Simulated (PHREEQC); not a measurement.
PHREEQC input (ion-association model, wateq4f.dat):

```
SOLUTION 1
  temp 20
  units mol/kgw
  pH 7 charge
  Cl 0.11
  K 0.11
  B 0.00026
  Si 1.1e-05
END
```

Output:

```
Initial solution 1.

-----------------------------Solution composition------------------------------

	Elements           Molality       Moles

	B                 2.600e-04   2.600e-04
	Cl                1.100e-01   1.100e-01
	K                 1.100e-01   1.100e-01
	Si                1.100e-05   1.100e-05

----------------------------Description of solution----------------------------

                                       pH  =   6.392      Charge balance
                                       pe  =   4.000
                        Activity of water  =   0.996
                 Ionic strength (mol/kgw)  =   1.100e-01
                       Mass of water (kg)  =   1.000e+00
                 Total alkalinity (eq/kg)  =   4.185e-18
                       Temperature (°C)  =  20.00
                  Electrical balance (eq)  =  -2.079e-17
 Percent error, 100*(Cat-|An|)/(Cat+|An|)  =  -0.00
                               Iterations  =   4
                                  Total H  = 1.110133e+02
                                  Total O  = 5.550704e+01

----------------------------Distribution of species----------------------------

                                               Log       Log       Log    mole V
   Species          Molality    Activity  Molality  Activity     Gamma  cm³/mol

   H+              4.930e-07   4.055e-07    -6.307    -6.392    -0.085      0.00
   OH-             2.206e-08   1.668e-08    -7.656    -7.778    -0.122     (0)
   H2O             5.551e+01   9.963e-01     1.744    -0.002     0.000     18.05
B             2.600e-04
   H3BO3           2.595e-04   2.662e-04    -3.586    -3.575     0.011     (0)
   H2BO3-          4.664e-07   3.442e-07    -6.331    -6.463    -0.132     (0)
Cl            1.100e-01
   Cl-             1.100e-01   8.347e-02    -0.959    -1.078    -0.120     (0)
H(0)          2.388e-24
   H2              1.194e-24   1.225e-24   -23.923   -23.912     0.011     (0)
K             1.100e-01
   K+              1.100e-01   8.347e-02    -0.959    -1.078    -0.120     (0)
O(0)          0.000e+00
   O2              0.000e+00   0.000e+00   -46.211   -46.200     0.011     (0)
Si            1.100e-05
   H4SiO4          1.100e-05   1.128e-05    -4.959    -4.948     0.011     (0)
   H3SiO4-         4.485e-09   3.426e-09    -8.348    -8.465    -0.117     (0)
   H2SiO4-2        1.088e-15   4.109e-16   -14.963   -15.386    -0.423     (0)

------------------------------Saturation indices-------------------------------

  Phase               SI** log IAP   log K(293 K,   1 atm)

  Chalcedony       -1.33     -4.94   -3.61  SiO2
  Cristobalite     -1.29     -4.94   -3.66  SiO2
  H2(g)           -20.78    -23.91   -3.13  H2
  H2O(g)           -1.64     -0.00    1.64  H2O
  O2(g)           -43.35    -46.20   -2.85  O2
  Quartz           -0.89     -4.94   -4.06  SiO2
  Silicagel        -1.87     -4.94   -3.07  SiO2
  SiO2(a)          -2.19     -4.94   -2.75  SiO2

**For a gas, SI = log10(fugacity). Fugacity = pressure * phi / 1 atm.
  For ideal gases, phi = 1.
```

This is a speciation only: nothing precipitates in the calculation. Rows of some solids may be left out of the saturation table. The pe isn't typed and stays at its default of 4, so the indices of metals, sulfur and redox gases mean little.
